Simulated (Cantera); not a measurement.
A perfectly stirred reactor is fed with C₂H₄ : O₂ : N₂ = 1 : 3.26 : 12.3 (molar parts), equivalence ratio 0.92, at 5.00 bar; it is adiabatic with a 775 K inlet, and is followed from long to short residence time, starting on the burning branch (τ in s: 0.027, 0.015, 0.0088, 0.005, 0.0029, 0.0016, 0.00093, 0.00053, 0.0003, 0.00017, 9.9e-05, 5.6e-05).

Cantera simulation using GRI-Mech 3.0 (53 species, 325 reactions); the numbers are that mechanism's predictions, not measurements. GRI-Mech 3.0 was tuned for natural gas; its chemistry of ethylene as a main component is partial and can be far from experiment.

**Question.** What does this change do: inlet temperature 775 to 300 K?

**Answer.** 
| quantity | before | after |
|---|---|---|
| blow-out, bracketed by the residence times tried | burning at 56.0 µs, the shortest tried | burning at 56.0 µs, the shortest tried |
| x(C₂H₄) at τ = 27.0 ms | 4.04e-7 | 1.30e-6 |
| x(O₂) at τ = 27.0 ms | 0.0204 | 0.0175 |
| x(N₂O) at τ = 27.0 ms | 9.70e-7 | 6.47e-7 |
| x(HCN) at τ = 27.0 ms | 1.59e-7 | 2.87e-7 |
| x(HO₂) at τ = 27.0 ms | 4.89e-6 | 2.48e-6 |
| x(C₂H₄) at τ = 0.930 ms | 9.64e-6 | 2.16e-5 |
| x(O₂) at τ = 0.930 ms | 0.0247 | 0.0226 |
| x(N₂O) at τ = 0.930 ms | 9.76e-7 | 7.98e-7 |
| x(HCN) at τ = 0.930 ms | 1.19e-6 | 7.70e-7 |
| x(HO₂) at τ = 0.930 ms | 5.95e-6 | 5.45e-6 |

**Question.** What does this change do: N2 12.3 to 8.6 parts?

**Answer.** 
```
quantity                                                                          before                                   after
------------------------------------------------  --------------------------------------  --------------------------------------
blow-out, bracketed by the residence times tried  burning at 56.0 µs, the shortest tried  burning at 56.0 µs, the shortest tried
x(C₂H₄) at τ = 27.0 ms                                                           4.04e-7                                 1.67e-7
x(O₂) at τ = 27.0 ms                                                              0.0204                                  0.0321
x(N₂O) at τ = 27.0 ms                                                            9.70e-7                                 1.47e-6
x(HCN) at τ = 27.0 ms                                                            1.59e-7                                 6.24e-8
x(HO₂) at τ = 27.0 ms                                                            4.89e-6                                 1.21e-5
x(C₂H₄) at τ = 0.930 ms                                                          9.64e-6                                 4.59e-6
x(O₂) at τ = 0.930 ms                                                             0.0247                                  0.0347
x(N₂O) at τ = 0.930 ms                                                           9.76e-7                                 1.43e-6
x(HCN) at τ = 0.930 ms                                                           1.19e-6                                 1.09e-6
x(HO₂) at τ = 0.930 ms                                                           5.95e-6                                 1.27e-5
```
